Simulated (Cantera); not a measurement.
Source: NASA polynomial tables (part measured, part estimated), evaluated in Cantera. Values are per mole of reaction as written; species without (g) are pure solids or liquids, kept so even where they would boil at 1 bar.

**Question.** Between 300 and 1873 K, where is each reaction favourable under standard conditions?
- NO2(g) + 3 CrN = 2 N2O(g) + 3 Cr
- NO(g) + H2O(g) + Cr = 2 OH(g) + CrN

**Answer.** 
- NO2(g) + 3 CrN = 2 N2O(g) + 3 Cr: ΔG° is 433 kJ at 300 K and 216 kJ at 1873 K; it stays positive (K < 1). ΔH° is 480 kJ and ΔS° 141 J/K at 1873 K.
- NO(g) + H2O(g) + Cr = 2 OH(g) + CrN: ΔG° is 118 kJ at 300 K and 121 kJ at 1873 K; it stays positive (K < 1). ΔH° is 121 kJ and ΔS° 0 J/K at 1873 K.
